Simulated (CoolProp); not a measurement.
A single-stage vapour-compression cycle with the fluid: evaporating at 272.15 K (dew point), condensing at 336.15 K (bubble point), superheat 0 K, subcooling 8 K, compressor efficiency 0.65, no pressure losses. The same conditions are run with several fluids, on thermodynamics alone (safety and materials aside).

The numbers come from the reference Helmholtz-energy equation of state of each fluid (cyclopentane: Gedanitz 2015; R21: Platzer 1990; R1234ze(E): Thol 2016; vinyl chloride: Thol 2022; hydrogen sulfide: Lemmon 2006; R245ca: Zhou 2016) in CoolProp. The equations of Platzer and Polt are older, rougher fits.

Problem. Rank cyclopentane, R21, R1234ze(E), vinyl chloride, hydrogen sulfide, R245ca by cooling COP, highest first.

Solution. cyclopentane (2.39), R21 (2.34), vinyl chloride (2.30), R245ca (2.18), hydrogen sulfide (2.03), R1234ze(E) (1.98)

| fluid | pressure ratio | discharge temperature (K) | refrigerating effect (kJ/kg) | volumetric capacity (kJ/m³) |
|---|---|---|---|---|
| cyclopentane | 11.5 | 377.2 | 322 | 136 |
| R21 | 8.30 | 404.8 | 185 | 590 |
| R1234ze(E) | 6.57 | 349.2 | 106 | 1200 |
| vinyl chloride | 6.40 | 402.2 | 258 | 1240 |
| hydrogen sulfide | 4.61 | 447.1 | 337 | 5740 |
| R245ca | 11.0 | 348.7 | 141 | 277 |
